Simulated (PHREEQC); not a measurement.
PHREEQC input (ion-association model, phreeqc.dat):

```
SOLUTION 1
  temp 25
  units mmol/kgw
  pH 7 charge
  Li 3.1
  B 0.74
  C(4) 9.2
  K 18.4
END
```

Output (species under 1e-10 mol/kgw left out):

```
Initial solution 1.

-----------------------------Solution composition------------------------------

	Elements           Molality       Moles

	B                 7.400e-04   7.400e-04
	C(4)              9.200e-03   9.200e-03
	K                 1.840e-02   1.840e-02
	Li                3.100e-03   3.100e-03

----------------------------Description of solution----------------------------

                                       pH  =  11.376      Charge balance
                                       pe  =   4.000
    Specific Conductance (µS/cm,  25°C)  = 2836
                        Density (g/cm³)  =   0.99830
                               Volume (L)  =   1.00309
                        Activity of water  =   0.999
                 Ionic strength (mol/kgw)  =   3.021e-02
                       Mass of water (kg)  =   1.000e+00
                 Total alkalinity (eq/kg)  =   2.150e-02
                       Total CO2 (mol/kg)  =   9.200e-03
                       Temperature (°C)  =  25.00
                  Electrical balance (eq)  =   4.770e-18
 Percent error, 100*(Cat-|An|)/(Cat+|An|)  =   0.00
                               Iterations  =   9
                                  Total H  = 1.110173e+02
                                  Total O  = 5.553889e+01

----------------------------Distribution of species----------------------------

                                               Log       Log       Log    mole V
   Species          Molality    Activity  Molality  Activity     Gamma  cm³/mol

   OH-             2.853e-03   2.407e-03    -2.545    -2.619    -0.074     -3.94
   H2O             5.551e+01   9.994e-01     1.744    -0.000     0.000     18.07
B             7.400e-04
   H2BO3-          7.355e-04   6.247e-04    -3.133    -3.204    -0.071     (0)
   H3BO3           4.531e-06   4.562e-06    -5.344    -5.341     0.003     39.23
C(4)          9.200e-03
   CO3-2           8.711e-03   4.667e-03    -2.060    -2.331    -0.271     -4.72
   HCO3-           4.888e-04   4.182e-04    -3.311    -3.379    -0.068     24.88
   CO2             3.927e-09   3.954e-09    -8.406    -8.403     0.003     34.43
K             1.840e-02
   K+              1.840e-02   1.554e-02    -1.735    -1.809    -0.073      9.13
Li            3.100e-03
   Li+             3.100e-03   2.663e-03    -2.509    -2.575    -0.066     -1.28

------------------------------Saturation indices-------------------------------

  Phase               SI** log IAP   log K(298 K,   1 atm)

  CO2(g)           -6.93     -8.40   -1.47  CO2
  H2(g)           -30.80    -33.90   -3.10  H2
  H2O(g)           -1.50     -0.00    1.50  H2O
  O2(g)           -21.68    -24.57   -2.89  O2

**For a gas, SI = log10(fugacity). Fugacity = pressure * phi / 1 atm.
  For ideal gases, phi = 1.
```

Precipitation was switched off in this run. Rows of some solids may be left out of the saturation table. The pe isn't typed and stays at its default of 4, so the indices of metals, sulfur and redox gases mean little.
